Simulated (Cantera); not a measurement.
Adiabatic ignition

An adiabatic, constant-volume homogeneous reactor starts with 3.05 % C2H4, 20.4 % O2, 76.6 % N2, equivalence ratio 0.45, at 1450 K and 5.20 bar.

Cantera simulation using GRI-Mech 3.0 (53 species, 325 reactions); the numbers are that mechanism's predictions, not measurements. GRI-Mech 3.0 was tuned for natural gas; its chemistry of ethylene as a main component is partial and can be far from experiment.

```csv
t (s),T (K),P (bar),x C2H4,x O2,x CH2CO,x CH4,x NO,x NO2,x N2O
3.00e-6,1450,5.20,0.0305,0.204,3.89e-8,6.01e-10,<1e-12,<1e-12,<1e-12
6.83e-6,1450,5.20,0.0305,0.204,3.23e-6,6.30e-8,<1e-12,<1e-12,1.16e-11
1.55e-5,2199,8.16,2.63e-9,0.124,4.91e-5,2.03e-7,5.33e-6,1.56e-8,1.41e-6
3.54e-5,2646,9.56,<1e-12,0.110,<1e-12,<1e-12,0.000373,6.90e-7,3.32e-6
8.05e-5,2662,9.61,<1e-12,0.110,<1e-12,<1e-12,0.00114,1.93e-6,3.18e-6
0.000183,2658,9.60,<1e-12,0.109,<1e-12,<1e-12,0.00276,4.68e-6,3.16e-6
0.000417,2652,9.57,<1e-12,0.107,<1e-12,<1e-12,0.00595,1.01e-5,3.15e-6
0.000949,2641,9.53,<1e-12,0.105,<1e-12,<1e-12,0.0111,1.87e-5,3.15e-6
0.00216,2630,9.49,<1e-12,0.102,<1e-12,<1e-12,0.0165,2.76e-5,3.19e-6
0.00491,2624,9.47,<1e-12,0.101,<1e-12,<1e-12,0.0190,3.17e-5,3.21e-6
0.0112,2624,9.46,<1e-12,0.101,<1e-12,<1e-12,0.0192,3.22e-5,3.22e-6
0.0255,2624,9.46,<1e-12,0.101,<1e-12,<1e-12,0.0192,3.22e-5,3.22e-6
0.0579,2624,9.46,<1e-12,0.101,<1e-12,<1e-12,0.0192,3.22e-5,3.22e-6
0.132,2624,9.46,<1e-12,0.101,<1e-12,<1e-12,0.0192,3.22e-5,3.22e-6
0.300,2624,9.46,<1e-12,0.101,<1e-12,<1e-12,0.0192,3.22e-5,3.22e-6
```
x: mole fraction; the columns are a selection and need not sum to one.

| Property | Result |
|---|---|
| time of steepest temperature rise | 14.5 µs |
| temperature at 0.300 s | 2624 K |
| equilibrium temperature | 2624 K |
| x(C2H4) at 0.300 s | <1e-12 (gas-phase equilibrium <1e-12) |
| x(O2) at 0.300 s | 0.101 (gas-phase equilibrium 0.101) |
| x(CH2CO) at 0.300 s | <1e-12 (gas-phase equilibrium <1e-12) |
